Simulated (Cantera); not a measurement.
A freely propagating, adiabatic, planar premixed flame of C2H6 : O2 : N2 = 1 : 3.5 : 13.2 (molar parts), unburnt at 650 K and 0.987 atm; unity-Lewis-number transport, grid criteria slope 0.08 and curve 0.16, no radiation.

Model: GRI-Mech 3.0 (53 species, 325 reactions), integrated in Cantera. Unity Lewis numbers drop preferential diffusion, which matters most where H2 and H carry the flame. Burning velocities carry a grid error of a few per cent, more on coarse grids.

x: mole fraction of selected species; z is measured from the peak of heat release.

```csv
z (mm),T (K),u (m/s),x C2H6,x O2,x HCO,x CH2CO,x C2H,x NO
-0.991,650,1.16,0.0565,0.198,<1e-8,2.57e-7,<1e-8,<1e-8
-0.661,653,1.16,0.0564,0.197,<1e-8,[?],<1e-8,[?]
-0.496,662,1.18,0.0558,0.196,<1e-8,1.01e-5,<1e-8,7.07e-8
-0.330,720,1.29,0.0527,0.190,<1e-8,5.69e-5,<1e-8,4.71e-7
-0.165,1057,1.93,0.0338,0.150,3.74e-7,0.000345,<1e-8,4.83e-6
-0.0826,1439,2.70,0.0135,0.104,1.38e-5,0.000663,3.82e-8,1.18e-5
0,1833,3.52,[?],[?],[?],[?],[?],[?]
0.0826,1970,3.80,1.04e-6,0.0337,1.05e-5,6.32e-5,6.86e-7,3.18e-5
0.165,2014,3.87,<1e-8,0.0282,4.27e-7,3.07e-6,2.17e-8,3.84e-5
0.330,2073,3.97,<1e-8,0.0247,8.47e-8,1.56e-8,<1e-8,4.69e-5
0.661,2150,4.09,<1e-8,0.0218,5.40e-8,<1e-8,<1e-8,6.11e-5
1.32,2238,4.23,<1e-8,0.0188,2.92e-8,<1e-8,<1e-8,8.78e-5
2.64,2318,4.35,<1e-8,0.0157,1.45e-8,<1e-8,<1e-8,0.000139
```

Problem. Complete the blanks.

Solution. 
- -0.661, x CH2CO: 2.12e-6
- -0.661, x NO: 1.42e-8
- 0, x C2H6: 0.000643
- 0, x O2: 0.0554
- 0, x HCO: 8.48e-5
- 0, x CH2CO: 0.000505
- 0, x C2H: 2.16e-6
- 0, x NO: 2.15e-5
